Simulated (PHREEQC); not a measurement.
0.49 mol of Quartz (SiO2) reacts with 1 kg of water at 25 °C by the database's rate law, with 84 m² per mol, salt factor 1. Oxygen is held at 0.21 atm. The system is closed to CO2. No other solid was allowed to form.

Base run: PHREEQC, ion-association model, phreeqc.dat. Each further column changes one thing. The table gives dissolved Si (mol/kgw).

```json
[
 {"time (s)": "3000", "base": "2.51e-9", "surface area ten times larger": "2.51e-8", "temperature from 25 to 40 °C": "1.43e-8"},
 {"time (s)": "7540", "base": "6.31e-9", "surface area ten times larger": "6.30e-8", "temperature from 25 to 40 °C": "3.59e-8"},
 {"time (s)": "30000", "base": "2.51e-8", "surface area ten times larger": "2.51e-7", "temperature from 25 to 40 °C": "1.43e-7"},
 {"time (s)": "119000", "base": "9.95e-8", "surface area ten times larger": "9.90e-7", "temperature from 25 to 40 °C": "5.65e-7"},
 {"time (s)": "300000", "base": "2.51e-7", "surface area ten times larger": "2.48e-6", "temperature from 25 to 40 °C": "1.42e-6"},
 {"time (s)": "754000", "base": "6.28e-7", "surface area ten times larger": "6.12e-6", "temperature from 25 to 40 °C": "3.55e-6"},
 {"time (s)": "3000000", "base": "2.48e-6", "surface area ten times larger": "2.23e-5", "temperature from 25 to 40 °C": "1.37e-5"}
]
```

 At this temperature some constants are extrapolated from 25 °C, and those without enthalpy data are left unchanged.
